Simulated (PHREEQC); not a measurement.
PHREEQC input (ion-association model, wateq4f.dat):

```
SOLUTION_SPECIES
  PO4-3 + 3H+ = H3PO4  # constants of phreeqc.dat
    -log_k 21.721
    -delta_h -10.1 kJ
SOLUTION 1
  temp 55
  units mol/kgw
  pH 7 charge
  P 0.074
  K 0.108
END
```

Output (species under 1e-10 mol/kgw left out):

```
Initial solution 1.

-----------------------------Solution composition------------------------------

	Elements           Molality       Moles

	K                 1.080e-01   1.080e-01
	P                 7.400e-02   7.400e-02

----------------------------Description of solution----------------------------

                                       pH  =   6.668      Charge balance
                                       pe  =   4.000
                        Activity of water  =   0.997
                 Ionic strength (mol/kgw)  =   1.379e-01
                       Mass of water (kg)  =   1.000e+00
                 Total alkalinity (eq/kg)  =   3.400e-02
                       Temperature (°C)  =  55.00
                  Electrical balance (eq)  =   2.008e-17
 Percent error, 100*(Cat-|An|)/(Cat+|An|)  =   0.00
                               Iterations  =   7
                                  Total H  = 1.111264e+02
                                  Total O  = 5.580222e+01

----------------------------Distribution of species----------------------------

                                               Log       Log       Log    mole V
   Species          Molality    Activity  Molality  Activity     Gamma  cm³/mol

   OH-             4.529e-07   3.281e-07    -6.344    -6.484    -0.140     (0)
   H+              2.672e-07   2.147e-07    -6.573    -6.668    -0.095      0.00
   H2O             5.551e+01   9.969e-01     1.744    -0.001     0.000     18.28
K             1.080e-01
   K+              1.060e-01   7.715e-02    -0.975    -1.113    -0.138     (0)
   KHPO4-          2.027e-03   1.537e-03    -2.693    -2.813    -0.120     (0)
P             7.400e-02
   H2PO4-          4.000e-02   3.033e-02    -1.398    -1.518    -0.120     (0)
   HPO4-2          3.197e-02   1.022e-02    -1.495    -1.991    -0.496     (0)
   KHPO4-          2.027e-03   1.537e-03    -2.693    -2.813    -0.120     (0)
   H3PO4           1.286e-06   1.327e-06    -5.891    -5.877     0.014     (0)
   PO4-3           4.818e-07   3.698e-08    -6.317    -7.432    -1.115     (0)

------------------------------Saturation indices-------------------------------

  Phase               SI** log IAP   log K(328 K,   1 atm)

  H2(g)           -21.34    -24.60   -3.27  H2
  H2O(g)           -0.81     -0.00    0.80  H2O
  O2(g)           -31.33    -34.38   -3.05  O2

**For a gas, SI = log10(fugacity). Fugacity = pressure * phi / 1 atm.
  For ideal gases, phi = 1.
```

Precipitation was switched off in this run. Species that the database lacks are ignored. H3PO4, which wateq4f.dat lacks, is added to it with the constant of phreeqc.dat. Away from 25 °C the constants follow the database's enthalpies or fits; those with neither stay at their 25 °C values. Rows of some solids may be left out of the saturation table. The pe isn't typed and stays at its default of 4, so the indices of metals, sulfur and redox gases mean little. Solids whose constants lack an enthalpy keep their 25 °C log K in the table.
